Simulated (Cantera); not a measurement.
Standard-state values (1 bar) from the NASA 1993 polynomials, evaluated with Cantera. Values are per mole of reaction as written; species without (g) are pure solids or liquids, kept so even where they would boil at 1 bar.

NO(g) + Hg(g) = N(g) + HgO, with ΔH° = 229.3 kJ and ΔS° = -162.0 J/K at 300 K.

### Question
How far is the shortcut ΔG° ≈ ΔH°(300 K) − T·ΔS°(300 K) from the full temperature-dependent value at 473, 523, 573, 623, 673, 723, 773, 823, 873, 923 K?

### Answer
```tsv
T (K)	shortcut (kJ)	full (kJ)	difference (kJ)	difference in log10 K
473	305.9	305.2	0.7	-0.08
523	314.0	312.9	1.2	-0.11
573	322.1	320.4	1.7	-0.16
623	330.2	327.9	2.4	-0.20
673	338.3	335.2	3.1	-0.24
723	346.4	342.5	3.9	-0.28
773	354.5	349.7	4.9	-0.33
823	362.6	356.8	5.9	-0.37
873	370.7	363.8	6.9	-0.41
923	378.8	370.8	8.1	-0.46
```
The shortcut ignores the heat-capacity change of the reaction.
